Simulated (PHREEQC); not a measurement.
Part of a PHREEQC output (ion-association model, wateq4f.dat) (species under 1e-09 mol/kgw left out):

```
Initial solution 1.

-----------------------------Solution composition------------------------------

	Elements           Molality       Moles

	Ca                5.800e-04   5.800e-04

----------------------------Description of solution----------------------------

                                       pH  =  11.040      Charge balance
                                       pe  =   4.000
                        Activity of water  =   1.000
                 Ionic strength (mol/kgw)  =   1.722e-03
                       Mass of water (kg)  =   1.000e+00
                 Total alkalinity (eq/kg)  =   1.160e-03
                       Temperature (°C)  =  25.00
                  Electrical balance (eq)  =  -1.485e-16
 Percent error, 100*(Cat-|An|)/(Cat+|An|)  =  -0.00
                               Iterations  =   9
                                  Total H  = 1.110136e+02
                                  Total O  = 5.550738e+01

----------------------------Distribution of species----------------------------

                                               Log       Log       Log    mole V
   Species          Molality    Activity  Molality  Activity     Gamma  cm³/mol

   OH-             1.151e-03   1.099e-03    -2.939    -2.959    -0.020     (0)
   H2O             5.551e+01   1.000e+00     1.744    -0.000     0.000     18.07
Ca            5.800e-04
   Ca+2            5.709e-04   4.760e-04    -3.243    -3.322    -0.079     (0)
   CaOH+           9.069e-06   8.670e-06    -5.042    -5.062    -0.020     (0)

------------------------------Saturation indices-------------------------------

  Phase               SI** log IAP   log K(298 K,   1 atm)

  H2(g)           -30.08    -33.23   -3.15  H2
  H2O(g)           -1.51     -0.00    1.51  H2O
  O2(g)           -23.03    -25.92   -2.89  O2
  Portlandite      -4.04     18.76   22.80  Ca(OH)2

**For a gas, SI = log10(fugacity). Fugacity = pressure * phi / 1 atm.
  For ideal gases, phi = 1.
```

### Question
What share of the Ca does its main species hold, and what mean charge does dissolved Ca carry?

### Answer
Ca+2 holds 98 % of the Ca; over all its species the charge per Ca is 1.98.

No solid was allowed to form. Rows of some solids may be left out of the saturation table. The pe isn't typed and stays at its default of 4, so the indices of metals, sulfur and redox gases mean little.
